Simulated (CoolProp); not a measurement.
The fluid at 260.57 K and 0.0472 MPa (gas) is heated at constant pressure to 386 K. The same conditions are run with several fluids, on thermodynamics alone (safety and materials aside).

The numbers come from the reference Helmholtz-energy equation of state of each fluid (1-butene: Lemmon 2005; dimethyl ether: Wu 2011; chlorine: Thol 2021; R410A: Lemmon 2003; nitrogen: Span 2000) in CoolProp. Blends and air are pseudo-pure fits.

```tsv
fluid	heat (kJ/kg)	final density (kg/m³)
1-butene	?	?
dimethyl ether	?	0.680
chlorine	61.2	1.05
R410A	107	1.07
nitrogen	131	0.412
```

Q: Fill in the missing entries.

A: 
- 1-butene, heat (kJ/kg): 205
- 1-butene, final density (kg/m³): 0.830
- dimethyl ether, heat (kJ/kg): 190
